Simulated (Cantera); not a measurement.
What does this Cantera script print?

```python
import numpy as np
import cantera as ct

gas_names = """
    N2 CL2
""".split()
cond_names = """
    Li(L) LiCL(L)
""".split()


# ... load() reads the species with a 1 bar reference pressure and builds the phases ...
species = {s.name: s for s in load("nasa_gas.yaml", gas_names) + load("nasa_condensed.yaml", cond_names)}
T = 1375
g = {n: (s.thermo.h(T) - T * s.thermo.s(T)) / (ct.gas_constant * T * np.log(10)) for n, s in species.items()}
valid = cond_names  # the entries whose range holds T


def stable(la, lb):
    # potentials (over RT ln 10) of the two non-metals from log10 p(N2) and log10 p(CL2) in bar
    mu = {}
    mu["N"] = (g["N2"] + la) / 2
    mu["Cl"] = (g["CL2"] + lb) / 2
    cost = {}
    for n in valid:
        c = species[n].composition
        cost[n] = (g[n] - sum(c.get(e, 0) * m for e, m in mu.items())) / c["Li"]
    return min(cost, key=cost.get)


results = []
for lb in [1, -1.2, -3.3, -5.5, -7.7, -9.8, -12, -14.2, -16.3, -18.5, -20.7, -22.8, -25]:
    row = [stable(la, lb) for la in [-12, -11.4, -10.8, -10.2, -9.6, -9, -8.5, -7.9, -7.3, -6.7, -6.1, -5.5, -4.9, -4.3, -3.7, -3.1, -2.5, -2, -1.4, -0.8, -0.2, 0.4, 1]]
    results.append(row)
    print(f"{lb:6.1f}  " + " ".join(f"{valid.index(n):x}" for n in row))
print("key: " + ", ".join(f"{i:x} {n}" for i, n in enumerate(valid)))
```

Result:

```
   1.0  1 1 1 1 1 1 1 1 1 1 1 1 1 1 1 1 1 1 1 1 1 1 1
  -1.2  1 1 1 1 1 1 1 1 1 1 1 1 1 1 1 1 1 1 1 1 1 1 1
  -3.3  1 1 1 1 1 1 1 1 1 1 1 1 1 1 1 1 1 1 1 1 1 1 1
  -5.5  1 1 1 1 1 1 1 1 1 1 1 1 1 1 1 1 1 1 1 1 1 1 1
  -7.7  1 1 1 1 1 1 1 1 1 1 1 1 1 1 1 1 1 1 1 1 1 1 1
  -9.8  1 1 1 1 1 1 1 1 1 1 1 1 1 1 1 1 1 1 1 1 1 1 1
 -12.0  1 1 1 1 1 1 1 1 1 1 1 1 1 1 1 1 1 1 1 1 1 1 1
 -14.2  1 1 1 1 1 1 1 1 1 1 1 1 1 1 1 1 1 1 1 1 1 1 1
 -16.3  1 1 1 1 1 1 1 1 1 1 1 1 1 1 1 1 1 1 1 1 1 1 1
 -18.5  1 1 1 1 1 1 1 1 1 1 1 1 1 1 1 1 1 1 1 1 1 1 1
 -20.7  1 1 1 1 1 1 1 1 1 1 1 1 1 1 1 1 1 1 1 1 1 1 1
 -22.8  1 1 1 1 1 1 1 1 1 1 1 1 1 1 1 1 1 1 1 1 1 1 1
 -25.0  0 0 0 0 0 0 0 0 0 0 0 0 0 0 0 0 0 0 0 0 0 0 0
key: 0 Li(L), 1 LiCL(L)
```

Cantera with NASA thermochemical tables; ideal gases at 1 bar, condensed phases pure.
